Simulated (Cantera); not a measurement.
Standard-state values (1 bar) from the NASA 1993 polynomials, evaluated with Cantera. Values are per mole of reaction as written; species without (g) are pure solids or liquids, kept so even where they would boil at 1 bar.

Q: Between 423 and 948 K, where is each reaction favourable under standard conditions?
- Hg(g) + H2O2(g) = H2O(g) + HgO

A: 
- Hg(g) + H2O2(g) = H2O(g) + HgO: ΔG° is -194 kJ at 423 K and -122 kJ at 948 K; it stays negative (K > 1). ΔH° is -247 kJ and ΔS° -132 J/K at 948 K.
